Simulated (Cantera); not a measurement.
An isothermal, constant-pressure homogeneous reactor starts with C2H4 : O2 : N2 = 0.0083 : 0.0024 : 1 (molar parts), at 1350 K and 3.36 atm. Integrator tolerance rtol = 1e-08.

Detailed kinetics in Cantera: GRI-Mech 3.0 (53 species, 325 reactions). GRI-Mech 3.0 was tuned for natural gas; its chemistry of ethylene as a main component is partial and can be far from experiment. GRI-Mech 3.0 stops at C3 and has no aromatics, soot or wall deposition, so with more carbon than oxygen in the feed, carbon stays in small species such as C2H2 where larger ones or solid carbon would form.

### Question
What does this change do: 0.066 parts H2O added?

### Answer
| quantity | before | after |
|---|---|---|
| x(C2H4) at 10.0 s | 0.000212 (gas-phase equilibrium 2.80e-5) | 0.000219 (gas-phase equilibrium <1e-12) |
| x(O2) at 10.0 s | <1e-12 (gas-phase equilibrium <1e-12) | <1e-12 (gas-phase equilibrium <1e-12) |
| x(C2H) at 10.0 s | 5.91e-11 (gas-phase equilibrium 4.91e-12) | 4.06e-11 (gas-phase equilibrium <1e-12) |
| x(CO) at 10.0 s | 0.00339 (gas-phase equilibrium 0.00470) | 0.00194 (gas-phase equilibrium 0.00895) |
| x(H2O) at 10.0 s | 0.00103 (gas-phase equilibrium 4.16e-9) | 0.0569 (gas-phase equilibrium 0.0432) |
| x(CH4) at 10.0 s | 0.000915 (gas-phase equilibrium 0.000402) | 0.00194 (gas-phase equilibrium 2.53e-9) |

### Question
What does this change do: 0.053 parts H2O added?

### Answer
```json
[
 {"quantity": "x(C2H4) at 10.0 s", "before": "0.000212 (gas-phase equilibrium 2.80e-5)", "after": "0.000224 (gas-phase equilibrium <1e-12)"},
 {"quantity": "x(O2) at 10.0 s", "before": "<1e-12 (gas-phase equilibrium <1e-12)", "after": "<1e-12 (gas-phase equilibrium <1e-12)"},
 {"quantity": "x(C2H) at 10.0 s", "before": "5.91e-11 (gas-phase equilibrium 4.91e-12)", "after": "4.46e-11 (gas-phase equilibrium <1e-12)"},
 {"quantity": "x(CO) at 10.0 s", "before": "0.00339 (gas-phase equilibrium 0.00470)", "after": "0.00207 (gas-phase equilibrium 0.01000)"},
 {"quantity": "x(H2O) at 10.0 s", "before": "0.00103 (gas-phase equilibrium 4.16e-9)", "after": "0.0462 (gas-phase equilibrium 0.0326)"},
 {"quantity": "x(CH4) at 10.0 s", "before": "0.000915 (gas-phase equilibrium 0.000402)", "after": "0.00180 (gas-phase equilibrium 3.54e-9)"}
]
```
